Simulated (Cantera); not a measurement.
An adiabatic, constant-pressure homogeneous reactor starts with C2H4 : O2 : N2 = 1 : 1.76 : 6.64 (molar parts), equivalence ratio 1.7, at 1375 K and 6600 Torr. Integrator tolerance rtol = 1e-08.

Computed with Cantera and GRI-Mech 3.0 (53 species, 325 reactions). GRI-Mech 3.0 was tuned for natural gas; its chemistry of ethylene as a main component is partial and can be far from experiment.

```csv
quantity,before,after
time of steepest temperature rise,22.8 µs,5.09 µs
temperature at 6.00 s,2869 K,2964 K
equilibrium temperature,2869 K,2964 K
x(C2H4) at 6.00 s,<1e-12 (gas-phase equilibrium <1e-12),<1e-12 (gas-phase equilibrium <1e-12)
x(O2) at 6.00 s,0.000182 (gas-phase equilibrium 0.000182),0.000350 (gas-phase equilibrium 0.000350)
x(NO) at 6.00 s,0.00106 (gas-phase equilibrium 0.00106),0.00165 (gas-phase equilibrium 0.00165)
x(CO) at 6.00 s,0.156 (gas-phase equilibrium 0.156),0.156 (gas-phase equilibrium 0.156)
x(CH2) at 6.00 s,2.11e-11 (gas-phase equilibrium 2.25e-11),2.99e-11 (gas-phase equilibrium 3.16e-11)
```

Question: What was changed between the two runs?
(A) pressure from 6600 Torr to 3750 Torr
(B) C2H4 1 to 1.6 parts
(C) initial temperature 1375 to 1523 K
(D) O2 1.76 to 0.54 parts

Answer: C, initial temperature 1375 to 1523 K
